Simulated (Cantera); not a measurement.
An isothermal, constant-pressure homogeneous reactor starts with CH4 : H2 : CO2 : N2 = 0.029 : 1 : 0.0064 : 0.0039 (molar parts), at 2575 K and 0.0523 atm.

Cantera simulation using GRI-Mech 3.0 (53 species, 325 reactions); the numbers are that mechanism's predictions, not measurements. GRI-Mech 3.0 stops at C3 and has no aromatics, soot or wall deposition, so with more carbon than oxygen in the feed, carbon stays in small species such as C2H2 where larger ones or solid carbon would form.

### Question
Predict: x(CH4) at 2.00 s; x(H2) at 2.00 s; x(CO) at 2.00 s; x(HCO) at 2.00 s; x(C2H) at 2.00 s.

### Answer
| Item | Value |
|---|---|
| x(CH4) at 2.00 s | 4.20e-6 (gas-phase equilibrium 3.99e-6) |
| x(H2) at 2.00 s | 0.837 (gas-phase equilibrium 0.837) |
| x(CO) at 2.00 s | 0.0111 (gas-phase equilibrium 0.0111) |
| x(HCO) at 2.00 s | 1.04e-8 (gas-phase equilibrium 1.04e-8) |
| x(C2H) at 2.00 s | 0.000131 (gas-phase equilibrium 0.000111) |
